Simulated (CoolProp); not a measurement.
R1234ze(E) at 378.94 K and 2.56 MPa is throttled through a valve to 1.52 MPa with no heat exchange. Each further row changes one setting.

Model: reference Helmholtz-energy equation of state, Thol 2016, in CoolProp.

```json
[
 {"case": "as stated", "temperature change (K)": "?", "final density (kg/m³)": "?"},
 {"case": "outlet pressure 0.456 MPa", "temperature change (K)": "?", "final density (kg/m³)": "?"},
 {"case": "outlet pressure 1.98 MPa", "temperature change (K)": "-8.3", "final density (kg/m³)": "?"}
]
```

Q: What belongs in the gaps?

A: 
- as stated, temperature change (K): -14.8
- as stated, final density (kg/m³): 71.9
- outlet pressure 0.456 MPa, temperature change (K): -29.2
- outlet pressure 0.456 MPa, final density (kg/m³): 19.1
- outlet pressure 1.98 MPa, final density (kg/m³): 99.2
